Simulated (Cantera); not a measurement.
Predominance diagram of Fe at 1327 °C against the partial pressures of O₂ and SO₂ (log10, bar). Source: NASA polynomial tables (part measured, part estimated), evaluated in Cantera. Candidates: Fe(γ), FeO(s), FeS(l), Fe₂O₃(s), Fe₃O₄(s). Only these pure phases compete in this equilibrium. FeO, FeS: taken at fixed stoichiometry.

Problem. Which phase is stable at these pairs, and which metal-bearing vapour leads over it? (-8.8, -0.4); (-3.3, 1); (-4.4, -0.4); (-5.5, 1); (-3.3, -4.5); (-17.5, -14); (-19.7, -14)

Solution. 
```
log p(O₂)  log p(SO₂)     phase  chief vapour  log p (bar)
---------  ----------  --------  ------------  -----------
-8.8             -0.4    FeS(l)            Fe         -8.5
-3.3                1  Fe₃O₄(s)           FeO         -9.1
-4.4             -0.4  Fe₃O₄(s)           FeO         -8.9
-5.5                1  Fe₃O₄(s)           FeO         -8.7
-3.3             -4.5  Fe₃O₄(s)           FeO         -9.1
-17.5             -14     Fe(γ)            Fe         -6.0
-19.7             -14     Fe(γ)            Fe         -6.0
```
